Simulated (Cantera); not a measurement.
**Premixed flame**

A freely propagating, adiabatic, planar premixed flame of C2H4 : O2 : N2 = 1 : 2.73 : 10.3 (molar parts), equivalence ratio 1.1, unburnt at 523 K and 760 Torr; mixture-averaged transport, grid criteria slope 0.08 and curve 0.16, no radiation.

Model: GRI-Mech 3.0 (53 species, 325 reactions), integrated in Cantera. GRI-Mech 3.0 was tuned for natural gas; its chemistry of ethylene as a main component is partial and can be far from experiment. Burning velocities carry a grid error of a few per cent, more on coarse grids.

```json
[
 {"z (mm)": "-0.681", "T (K)": "523", "u (m/s)": "2.16", "x C2H4": "0.0713", "x O2": "0.195", "x CO2": "<1e-8", "x CH4": "3.06e-8", "x H2O2": "<1e-8", "x H": "<1e-8"},
 {"z (mm)": "-0.454", "T (K)": "523", "u (m/s)": "2.16", "x C2H4": "0.0712", "x O2": "0.194", "x CO2": "1.44e-7", "x CH4": "5.22e-7", "x H2O2": "9.51e-8", "x H": "<1e-8"},
 {"z (mm)": "-0.341", "T (K)": "524", "u (m/s)": "2.17", "x C2H4": "0.0711", "x O2": "0.194", "x CO2": "1.62e-6", "x CH4": "3.86e-6", "x H2O2": "7.85e-7", "x H": "<1e-8"},
 {"z (mm)": "-0.227", "T (K)": "536", "u (m/s)": "2.22", "x C2H4": "0.0706", "x O2": "0.193", "x CO2": "2.46e-5", "x CH4": "3.52e-5", "x H2O2": "7.52e-6", "x H": "2.82e-8"},
 {"z (mm)": "-0.114", "T (K)": "784", "u (m/s)": "3.30", "x C2H4": "0.0614", "x O2": "0.172", "x CO2": "0.00137", "x CH4": "0.000694", "x H2O2": "8.13e-5", "x H": "7.87e-5"},
 {"z (mm)": "-0.0568", "T (K)": "1229", "u (m/s)": "5.29", "x C2H4": "0.0386", "x O2": "0.132", "x CO2": "0.00631", "x CH4": "0.00157", "x H2O2": "8.92e-5", "x H": "0.00125"},
 {"z (mm)": "0", "T (K)": "1668", "u (m/s)": "7.33", "x C2H4": "0.0121", "x O2": "0.0846", "x CO2": "0.0154", "x CH4": "0.00117", "x H2O2": "5.83e-6", "x H": "0.00450"},
 {"z (mm)": "0.0568", "T (K)": "1922", "u (m/s)": "8.53", "x C2H4": "0.00144", "x O2": "0.0517", "x CO2": "0.0268", "x CH4": "0.000343", "x H2O2": "5.76e-7", "x H": "0.00866"},
 {"z (mm)": "0.114", "T (K)": "2008", "u (m/s)": "8.91", "x C2H4": "7.02e-5", "x O2": "0.0353", "x CO2": "0.0383", "x CH4": "4.90e-5", "x H2O2": "2.49e-7", "x H": "0.0120"},
 {"z (mm)": "0.227", "T (K)": "2054", "u (m/s)": "9.07", "x C2H4": "6.95e-8", "x O2": "0.0245", "x CO2": "0.0553", "x CH4": "4.13e-7", "x H2O2": "2.05e-7", "x H": "0.0151"},
 {"z (mm)": "0.454", "T (K)": "2104", "u (m/s)": "9.22", "x C2H4": "<1e-8", "x O2": "0.0198", "x CO2": "0.0685", "x CH4": "<1e-8", "x H2O2": "1.73e-7", "x H": "0.0155"},
 {"z (mm)": "0.908", "T (K)": "2167", "u (m/s)": "9.45", "x C2H4": "<1e-8", "x O2": "0.0173", "x CO2": "0.0738", "x CH4": "<1e-8", "x H2O2": "1.41e-7", "x H": "0.0133"},
 {"z (mm)": "1.82", "T (K)": "2245", "u (m/s)": "9.74", "x C2H4": "<1e-8", "x O2": "0.0150", "x CO2": "0.0773", "x CH4": "<1e-8", "x H2O2": "1.11e-7", "x H": "0.00992"}
]
```
x: mole fraction of selected species; z is measured from the peak of heat release.

- laminar burning velocity: 216 cm/s
- thermal thickness: 0.227 mm
- peak x(CH4): 0.00161
- peak x(H2O2): 0.000104
- peak x(H): 0.0158
- grid points: 153
